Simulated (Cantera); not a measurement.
**Stirred combustor or abatement burner**

A perfectly stirred reactor is fed with 3.22 % C2H6, 20.3 % O2, 76.5 % N2, at 1.30 bar; it is adiabatic with a 575 K inlet, and is followed from long to short residence time, starting on the burning branch (τ in s: 0.28, 0.12, 0.055, 0.024, 0.011, 0.0048, 0.0022, 0.00096, 0.00043, 0.00019, 8.5e-05, 3.8e-05, 1.7e-05).

Computed with Cantera and GRI-Mech 3.0 (53 species, 325 reactions).

| τ (s) | T (K) | x C2H6 | x O2 | x NO | x C2H4 | x OH |
|---|---|---|---|---|---|---|
| 0.28 | 1826 | 4.23e-7 | 0.0888 | 4.84e-5 | 1.36e-6 | 0.000915 |
| 0.12 | 1824 | 8.08e-7 | 0.0888 | 3.64e-5 | 2.48e-6 | 0.00114 |
| 0.055 | 1820 | 1.42e-6 | 0.0888 | 2.98e-5 | 4.09e-6 | 0.00142 |
| 0.024 | 1814 | 2.52e-6 | 0.0888 | 2.43e-5 | 6.56e-6 | 0.00180 |
| 0.011 | 1805 | 4.28e-6 | 0.0889 | 1.94e-5 | 9.70e-6 | 0.00222 |
| 0.0048 | 1791 | 7.53e-6 | 0.0891 | 1.46e-5 | 1.39e-5 | 0.00273 |
| 0.0022 | 1771 | 1.30e-5 | 0.0896 | 1.11e-5 | 1.87e-5 | 0.00321 |
| 0.00096 | 1741 | 2.43e-5 | 0.0906 | 8.34e-6 | 2.52e-5 | 0.00365 |
| 0.00043 | 1696 | 4.84e-5 | 0.0926 | 5.99e-6 | 3.53e-5 | 0.00386 |
| 0.00019 | 1624 | 0.000122 | 0.0973 | 3.22e-6 | 6.54e-5 | 0.00351 |
| 8.5e-5 | 575 | 0.0322 | 0.203 | <1e-12 | <1e-12 | <1e-12 |
| 3.8e-5 | 575 | 0.0322 | 0.203 | <1e-12 | <1e-12 | <1e-12 |
| 1.7e-5 | 575 | 0.0322 | 0.203 | <1e-12 | <1e-12 | <1e-12 |
x: mole fraction; the columns are a selection and need not sum to one.
